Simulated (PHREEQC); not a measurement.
PHREEQC input (ion-association model, phreeqc.dat):

```
SOLUTION 1
  temp 20
  units mol/kgw
  pH 7 charge
  F 0.4
  N(-3) 0.11
  Si 0.03
  Cl 0.84
END
```

Output:

```
Initial solution 1.

-----------------------------Solution composition------------------------------

	Elements           Molality       Moles

	Cl                8.400e-01   8.400e-01
	F                 4.000e-01   4.000e-01
	N(-3)             1.100e-01   1.100e-01
	Si                3.000e-02   3.000e-02

----------------------------Description of solution----------------------------

                                       pH  =   0.229      Charge balance
                                       pe  =   4.000
    Specific Conductance (µS/cm,  20°C)  = 199311
                        Density (g/cm³)  =   1.01721
                               Volume (L)  =   1.02361
                        Activity of water  =   0.966
                 Ionic strength (mol/kgw)  =   9.310e-01
                       Mass of water (kg)  =   1.000e+00
                 Total alkalinity (eq/kg)  =  -1.130e+00
                       Temperature (°C)  =  20.00
                  Electrical balance (eq)  =  -2.696e-12
 Percent error, 100*(Cat-|An|)/(Cat+|An|)  =  -0.00
                               Iterations  =  27
                                  Total H  = 1.124624e+02
                                  Total O  = 5.550622e+01

----------------------------Distribution of species----------------------------

                                               Log       Log       Log    mole V
   Species          Molality    Activity  Molality  Activity     Gamma  cm³/mol

   H+              7.910e-01   5.906e-01    -0.102    -0.229    -0.127      0.00
   OH-             1.909e-14   1.120e-14   -13.719   -13.951    -0.232     -2.48
   H2O             5.551e+01   9.662e-01     1.744    -0.015     0.000     18.05
Cl            8.400e-01
   Cl-             8.400e-01   5.163e-01    -0.076    -0.287    -0.211     18.73
F             4.000e-01
   HF              2.186e-01   2.708e-01    -0.660    -0.567     0.093     12.26
   SiF6-2          3.000e-02   5.258e-03    -1.523    -2.279    -0.756     45.59
   F-              5.698e-04   3.343e-04    -3.244    -3.476    -0.232     -0.55
   HF2-            4.263e-04   3.331e-04    -3.370    -3.477    -0.107     22.65
H(0)          4.193e-12
   H2              2.096e-12   2.597e-12   -11.679   -11.585     0.093     28.61
N(-3)         1.100e-01
   NH4+            1.100e-01   5.873e-02    -0.959    -1.231    -0.273     18.36
   NH3             3.193e-11   3.956e-11   -10.496   -10.403     0.093     24.19
O(0)          0.000e+00
   O2              0.000e+00   0.000e+00   -70.973   -70.880     0.093     29.98
Si            3.000e-02
   SiF6-2          3.000e-02   5.258e-03    -1.523    -2.279    -0.756     45.59
   H4SiO4          9.015e-12   1.117e-11   -11.045   -10.952     0.093     52.53
   H3SiO4-         3.827e-21   2.330e-21   -20.417   -20.633    -0.215     28.68
   H2SiO4-2        1.009e-33   1.919e-34   -32.996   -33.717    -0.721     (0)

------------------------------Saturation indices-------------------------------

  Phase               SI** log IAP   log K(293 K,   1 atm)

  Chalcedony       -7.31    -10.92   -3.61  SiO2
  H2(g)            -8.50    -11.59   -3.09  H2
  H2O(g)           -1.65     -0.01    1.63  H2O
  NH3(g)          -12.31    -10.40    1.90  NH3
  O2(g)           -68.03    -70.88   -2.85  O2
  Quartz           -6.87    -10.92   -4.06  SiO2
  SiO2(a)          -8.17    -10.92   -2.75  SiO2

**For a gas, SI = log10(fugacity). Fugacity = pressure * phi / 1 atm.
  For ideal gases, phi = 1.
```

This is a speciation only: nothing precipitates in the calculation. The ionic strength is past about 0.7 mol/kgw, beyond the range of this activity model, so the values are rough. Complexes and solids missing from the database can't appear. SiF6-2 is the database's only silicon fluoride. Rows of some solids may be left out of the saturation table. The pe isn't typed and stays at its default of 4, so the indices of metals, sulfur and redox gases mean little. The printed conductance leaves out ions that have no diffusion coefficient in the database.
